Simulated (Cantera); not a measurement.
A Cantera script and what it prints.

```python
import numpy as np
import cantera as ct

gas_names = """
    C CF CF2 CF3 CF4 CH CHF3 CH2 CH2F2 CH3 CH3F CH4 C2 C2F2 C2F4 C2H C2HF C2H2,acetylene C2H2,vinylidene
    C2H3,vinyl C2H4 C2H5 C2H6 C3 C3H3,propargyl C3H4,allene C3H4,propyne C3H4,cyclo- C3H5,allyl
    C3H6,propylene C3H6,cyclo- C3H7,n-propyl C3H7,i-propyl C3H8 C4 C4H2 C4H4,1,3-cyclo- C4H6,butadiene
    C4H6,2-butyne C4H6,cyclo- C4H8,1-butene C4H8,cis2-buten C4H8,tr2-butene C4H8,isobutene C4H8,cyclo-
    C4H9,n-butyl C4H9,i-butyl C4H9,s-butyl C4H9,t-butyl C4H10,isobutane C4H10,n-butane C5 C5H6,1,3cyclo-
    C5H8,cyclo- C5H10,1-pentene C5H10,cyclo- C5H11,pentyl C5H11,t-pentyl C5H12,n-pentane C5H12,i-pentane
    CH3C(CH3)2CH3 C6H2 C6H5,phenyl C6H6 C6H10,cyclo- C6H12,1-hexene C6H12,cyclo- C6H13,n-hexyl
    C7H7,benzyl C7H8 C7H14,1-heptene C7H15,n-heptyl C7H16,n-heptane C8H8,styrene C8H10,ethylbenz
    C8H16,1-octene C8H17,n-octyl C8H18,isooctane C8H18,n-octane C9H19,n-nonyl C10H8,naphthale
    C10H21,n-decyl C12H9,o-bipheny C12H10,bipheny F F2 H HF H2 H2F2 H3F3 H4F4 H5F5 H6F6 H7F7
""".split()
cond_names = """
    C(gr) C6H6(L) C7H8(L) C8H18(L),n-octa
""".split()


def load(file, names, dense=False):
    # The tables refer to 1 bar. Condensed volumes are neglected.
    table = {s.name: s for s in ct.Species.list_from_file(file)}
    out = []
    for n in names:
        d = dict(table[n].input_data)
        d["thermo"] = dict(d["thermo"], **{"reference-pressure": 1e5})
        if dense:
            d["equation-of-state"] = {"model": "constant-volume", "density": "1e6 g/cm^3"}
        out.append(ct.Species.from_dict(d))
    return out


gas = ct.Solution(thermo="ideal-gas", species=load("nasa_gas.yaml", gas_names))
cond = {s.name: ct.Solution(thermo="fixed-stoichiometry", species=[s], name=s.name)
        for s in load("nasa_condensed.yaml", cond_names, dense=True)}
atoms = {
    'CHF3': {'C': 1, 'H': 1, 'F': 3},
    'CH4': {'C': 1, 'H': 4},
    'H2': {'H': 2},
}
top_T = {'C(gr)': 4500}  # K; cautious upper limits of use, not melting points


def equilibrate(T, P, feed):
    n = {}
    for name, mol in feed.items():
        for a, k in atoms[name].items():
            n[a] = n.get(a, 0.0) + k * mol
    gas.TPX = T, P, n
    mass = sum(n.values()) * gas.mean_molecular_weight
    gas.equilibrate("TP")
    valid = [c for c in cond.values() if c.min_temp <= T <= top_T.get(c.name, c.max_temp)]
    mix = ct.Mixture([(gas, mass / gas.mean_molecular_weight)] + [(c, 0.0) for c in valid])
    mix.T, mix.P = T, P
    mix.equilibrate("TP", solver="vcs", rtol=1e-11, max_steps=5000)
    return mix


results = []
T = 2050  # K
P = 15  # Pa
for m in [0.013, 0.022, 0.037, 0.062, 0.1, 0.17, 0.29]:
    feed = {'CHF3': 1, 'CH4': m, 'H2': 0.8}  # mol
    mix = equilibrate(T, P, feed)
    results.append((T, P, feed, dict(zip(mix.species_names, mix.species_moles))))

top = {s: max(r[3][s] / sum(r[3][g] for g in gas_names) for r in results) for s in gas_names}
cols = sorted((s for s in top if top[s] > 0.001), key=lambda s: -top[s])[:7]
seen = [c for c in cond_names if any(r[3].get(c, 0) > 1e-12 for r in results)]
print("log10 of partial pressures in bar; condensed amounts in mol")
print(f"{'n(CH4)':>10s}" + "".join(f"{s[:9]:>10s}" for s in cols + seen))
for T, P, feed, n in results:
    ng = sum(n[g] for g in gas_names)
    print(f"{feed['CH4']:10.4g}" + "".join(f"{np.log10(max(n[s] / ng * P / 1e5, 1e-99)):10.3f}" for s in cols)
          + "".join(f"{n.get(c, 0):10.4g}" for c in seen))
```

It prints:

```
log10 of partial pressures in bar; condensed amounts in mol
    n(CH4)        HF         F        H2         H       CF2     C(gr)
     0.013    -3.874    -4.821    -9.994    -7.641    -5.930    0.9878
     0.022    -3.869    -4.864    -9.899    -7.594    -6.014     1.001
     0.037    -3.860    -4.947    -9.715    -7.502    -6.182     1.023
     0.062    -3.846    -5.149    -9.283    -7.286    -6.585     1.056
       0.1    -3.828    -6.168    -7.208    -6.248    -8.623       1.1
      0.17    -3.851    -7.110    -5.369    -5.329   -10.508      1.17
      0.29    -3.888    -7.379    -4.906    -5.097   -11.045     1.289
```

Method: chemical equilibrium by Gibbs-energy minimisation in Cantera with the NASA 1993 tables (ideal gas, pure condensed phases).
